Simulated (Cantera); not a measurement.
Predominance diagram of Ti at 1875 K against the partial pressures of O2 and CO (log10, bar). Source: NASA polynomial tables (part measured, part estimated), evaluated in Cantera. Candidates: Ti(β), TiC(s), TiO(s), TiO2(rutile), Ti2O3(s), Ti3O5(s), Ti4O7(s). Only these pure phases compete in this equilibrium. TiC, TiO: taken at fixed stoichiometry. Not in the tables: Magnéli phases beyond Ti4O7, TiC-TiO solid solutions.

```
log p(CO) \ log p(O2)
        columns: -15, -14.2, -13.3, -12.5, -11.6, -10.8, -9.9, -9.1, -8.3, -7.4, -6.6, -5.7, -4.9, -4.1, -3.2, -2.4, -1.5, -0.7, 0.2, 1
      1  A A B C C C D E E E A A A A A A A A A A
   -0.2  B B F C C C D E E E E E E A A A A A A A
   -1.4  F F F C C C D E E E E E E E E E A A A A
   -2.6  F F F C C C D E E E E E E E E E E E E A
   -3.8  F F F C C C D E E E E E E E E E E E E E
     -5  F F F C C C D E E E E E E E E E E E E E
   -6.2  F F F C C C D E E E E E E E E E E E E E
   -7.4  F F F C C C D E E E E E E E E E E E E E
   -8.6  F F F C C C D E E E E E E E E E E E E E
   -9.8  F F F C C C D E E E E E E E E E E E E E
    -11  F F F C C C D E E E E E E E E E E E E E
```

A: out of reach (another gas would pass 10 bar, or a non-metal would condense); B: TiC(s); C: Ti3O5(s); D: Ti4O7(s); E: TiO2(rutile); F: Ti2O3(s).
